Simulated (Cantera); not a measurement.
An isothermal, constant-pressure homogeneous reactor starts with CH4 : H2O = 1 : 4.5 (molar parts), at 1400 K and 120 Torr.

Cantera simulation using GRI-Mech 3.0 (53 species, 325 reactions); the numbers are that mechanism's predictions, not measurements.

x: mole fraction; the columns are a selection and need not sum to one.

```
t (s)      x CH4  x H2O      x H  x H2O2      x O2      x CH2O      x H2
--------  ------  -----  -------  ------  --------  ----------  --------
9.00e-6    0.182  0.818  9.28e-9  <1e-12    <1e-12      <1e-12   3.28e-8
5.25e-5    0.182  0.818  9.39e-9  <1e-12    <1e-12      <1e-12   2.36e-7
0.000306   0.182  0.818  9.40e-9  <1e-12    <1e-12    1.21e-11   1.42e-6
0.00178    0.182  0.818  9.85e-9  <1e-12    <1e-12  (withheld)   8.46e-6
0.0104     0.182  0.818  1.36e-8  <1e-12    <1e-12  (withheld)   5.81e-5
0.0606     0.181  0.818  3.72e-8  <1e-12  1.13e-12  (withheld)  0.000547
0.353      0.176  0.815  2.21e-7  <1e-12  1.85e-11  (withheld)   0.00659
2.06       0.149  0.795  1.05e-6  <1e-12  3.79e-11  (withheld)    0.0418
12.0      0.0824  0.728  3.31e-6  <1e-12  5.39e-12  (withheld)     0.143
70.0      0.0352  0.584  6.22e-6  <1e-12  2.08e-12  (withheld)     0.293
```

Q: Fill in the missing entries.

A: 
- 0.00178, x CH2O: 2.07e-9
- 0.0104, x CH2O: 1.31e-7
- 0.0606, x CH2O: 1.83e-6
- 0.353, x CH2O: 4.18e-6
- 2.06, x CH2O: 2.54e-6
- 12.0, x CH2O: 8.35e-7
- 70.0, x CH2O: 1.63e-7
